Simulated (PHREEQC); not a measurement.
0.18 g of hydrous ferric oxide (600 m²/g; 0.2 weak and 0.005 strong sites per Fe, Dzombak-Morel constants, diffuse double layer) in 1 kg of water with 0.3 mol/kgw of an inert sodium salt and 6.1e-07 mol/kgw CuCl2 and 2.2e-05 mol/kgw CdCl2, at 25 °C; the pH is set by adding NaOH or the inert anion's acid. O2 is buffered at 0.21 atm. CO2 from the air is kept out. No solid was allowed to form.

All values are PHREEQC results (ion-association model, wateq4f.dat), not measurements.

| pH | Cu sorbed (%) | Cd sorbed (%) | surface charge σ (C/m²) | surface potential ψ (mV) |
|---|---|---|---|---|
| 3 | 0.0 | 0.0 | 0.368 | 126 |
| 3.5 | 0.1 | 0.0 | 0.363 | [?] |
| 4 | 1.3 | 0.0 | 0.349 | 123 |
| 4.5 | 10.7 | 0.0 | 0.318 | 118 |
| 5 | 49.9 | 0.3 | [?] | 110 |
| 5.5 | [?] | 2.3 | 0.211 | 98 |
| 6 | 97.8 | 12.0 | 0.155 | [?] |
| 6.5 | 99.4 | 31.3 | 0.108 | 66 |
| 7 | 99.8 | 49.4 | [?] | 48 |
| 7.5 | 99.8 | 73.6 | 0.038 | 29 |
| 8 | 99.8 | 93.6 | 0.011 | 9 |
| 8.5 | 99.7 | 99.0 | [?] | -12 |
| 9 | 99.6 | 99.8 | -0.044 | -33 |

Fill in the missing entries.


- 3.5, surface potential ψ (mV): 125
- 5, surface charge σ (C/m²): 0.269
- 5.5, Cu sorbed (%): 88.2
- 6, surface potential ψ (mV): 83
- 7, surface charge σ (C/m²): 0.069
- 8.5, surface charge σ (C/m²): -0.015

The database's constant for dissolved Cu(OH)2 is higher than later reviews accept. The oxide is taken as insoluble; below pH 4 it would dissolve.
